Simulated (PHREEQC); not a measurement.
PHREEQC input (ion-association model, phreeqc.dat):

```
SOLUTION_MASTER_SPECIES
  Tma  Tma+  0  Tma  74.145  # tetramethylammonium, taken as a free cation
SOLUTION_SPECIES
  Tma+ = Tma+
    -log_k 0
    -gamma 4.0 0
SOLUTION 1
  temp 80
  units mmol/kgw
  pH 7 charge
  F 28.75
  Tma 0.49
  Si 0.21
  N(-3) 0.42
END
```

Output (species under 1e-08 mol/kgw left out):

```
Initial solution 1.

-----------------------------Solution composition------------------------------

	Elements           Molality       Moles

	F                 2.875e-02   2.875e-02
	N(-3)             4.200e-04   4.200e-04
	Si                2.100e-04   2.100e-04
	Tma               4.900e-04   4.900e-04

----------------------------Description of solution----------------------------

                                       pH  =   2.648      Charge balance
                                       pe  =   4.000
    Specific Conductance (µS/cm,  80°C)  = 2428
                        Density (g/cm³)  =   0.97206
                               Volume (L)  =   1.02939
                        Activity of water  =   0.999
                 Ionic strength (mol/kgw)  =   3.522e-03
                       Mass of water (kg)  =   1.000e+00
                 Total alkalinity (eq/kg)  =  -2.784e-02
                       Temperature (°C)  =  80.00
                  Electrical balance (eq)  =  -2.602e-18
 Percent error, 100*(Cat-|An|)/(Cat+|An|)  =  -0.00
                               Iterations  =  18
                                  Total H  = 1.110411e+02
                                  Total O  = 5.550622e+01

----------------------------Distribution of species----------------------------

                                               Log       Log       Log    mole V
   Species          Molality    Activity  Molality  Activity     Gamma  cm³/mol

   H+              2.403e-03   2.249e-03    -2.619    -2.648    -0.029      0.00
   H2O             5.551e+01   9.995e-01     1.744    -0.000     0.000     18.54
F             2.875e-02
   HF              2.433e-02   2.435e-02    -1.614    -1.614     0.000     13.90
   F-              2.622e-03   2.438e-03    -2.581    -2.613    -0.032     -2.64
   HF2-            2.735e-04   2.544e-04    -3.563    -3.594    -0.031     22.31
   SiF6-2          2.086e-04   1.571e-04    -3.681    -3.804    -0.123     42.08
N(-3)         4.200e-04
   NH4+            4.200e-04   3.899e-04    -3.377    -3.409    -0.032     17.92
Si            2.100e-04
   SiF6-2          2.086e-04   1.571e-04    -3.681    -3.804    -0.123     42.08
   H4SiO4          1.382e-06   1.384e-06    -5.859    -5.859     0.000     49.37
Tma           4.900e-04
   Tma+            4.900e-04   4.558e-04    -3.310    -3.341    -0.031     (0)

------------------------------Saturation indices-------------------------------

  Phase               SI** log IAP   log K(353 K,   1 atm)

  Chalcedony       -2.85     -5.86   -3.01  SiO2
  H2(g)           -13.52    -16.65   -3.13  H2
  H2O(g)           -0.33     -0.00    0.33  H2O
  NH3(g)           -9.45     -8.59    0.86  NH3
  O2(g)           -41.00    -44.10   -3.11  O2
  Quartz           -2.56     -5.86   -3.30  SiO2
  SiO2(a)          -3.53     -5.86   -2.33  SiO2

**For a gas, SI = log10(fugacity). Fugacity = pressure * phi / 1 atm.
  For ideal gases, phi = 1.
```

No solid was allowed to form. (CH3)4N+ isn't in the database: it is added as a free cation with an ion size of 4 Å. At this temperature some constants are extrapolated from 25 °C, and those without enthalpy data are left unchanged. SiF6-2 is the database's only silicon fluoride. Rows of some solids may be left out of the saturation table. The pe isn't typed and stays at its default of 4, so the indices of metals, sulfur and redox gases mean little. The printed conductance leaves out ions that have no diffusion coefficient in the database. Solids whose constants lack an enthalpy keep their 25 °C log K in the table.
